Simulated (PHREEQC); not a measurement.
Predominance of Cd at 25 °C: total Cd 0.0003 mol/kgw, S(6) 0.029, Br 0.037, in an inert sodium salt; pH is set by adding NaOH or an inert acid, and the ionic strength runs from 0.21 to 0.38 mol/kgw over the map. No CO2 enters from the air. The second axis is pe, inside the stability field of water, with full redox equilibrium. Only these solids could form: Cd(OH)2, Greenockite, CdMetal.  Each point names the form that holds most of the Cd.

The numbers come from PHREEQC with the ion-association model, wateq4f.dat.

At pe = -1, how does the predominant form change with pH (grid from 2 to 13, step 1)?

Greenockite (solid) at pH 2 to 6; CdBr+ at pH 8 to 9; Cd(OH)2 (solid) at pH 10 to 13.

At pe = 9.5, how does the predominant form change with pH (grid from 1 to 10, step 1)?

CdBr+ at pH 1 to 9; Cd(OH)2 (solid) at pH 10.

Phases and species missing from the database can't appear, and slow reactions may keep a real system off this map.  Bromine and chlorine redox is not in the database.
